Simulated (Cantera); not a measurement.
Stirred combustor or abatement burner

A perfectly stirred reactor is fed with C2H6 : O2 : N2 = 1 : 6.14 : 20.3 (molar parts), at 5.00 bar; it is adiabatic with a 448 K inlet, and is followed from long to short residence time, starting on the burning branch (τ in s: 0.028, 0.014, 0.0068, 0.0033, 0.0016, 0.0008, 0.00039, 0.00019, 9.3e-05, 4.6e-05, 2.2e-05, 1.1e-05, 5.3e-06).

Detailed kinetics in Cantera: GRI-Mech 3.0 (53 species, 325 reactions).

```tsv
τ (s)	T (K)	x C2H6	x O2	x CH2O	x NO	x HO2
0.028	1863	1.33e-6	0.0944	5.31e-7	2.60e-5	2.52e-6
0.014	1860	2.27e-6	0.0944	8.59e-7	2.16e-5	3.45e-6
0.0068	1856	3.86e-6	0.0945	1.42e-6	1.90e-5	5.07e-6
0.0033	1850	6.48e-6	0.0947	2.41e-6	1.68e-5	7.73e-6
0.0016	1840	1.08e-5	0.0950	4.25e-6	1.44e-5	1.20e-5
0.00080	1827	1.79e-5	0.0955	7.63e-6	1.17e-5	1.84e-5
0.00039	1805	3.10e-5	0.0966	1.46e-5	8.83e-6	2.91e-5
0.00019	1769	5.74e-5	0.0985	2.96e-5	6.03e-6	4.71e-5
9.3e-5	1703	0.000131	0.103	6.99e-5	3.07e-6	8.58e-5
4.6e-5	448	0.0364	0.224	<1e-12	<1e-12	<1e-12
2.2e-5	448	0.0364	0.224	<1e-12	<1e-12	<1e-12
1.1e-5	448	0.0364	0.224	<1e-12	<1e-12	<1e-12
5.3e-6	448	0.0364	0.224	<1e-12	<1e-12	<1e-12
```
x: mole fraction; the columns are a selection and need not sum to one.
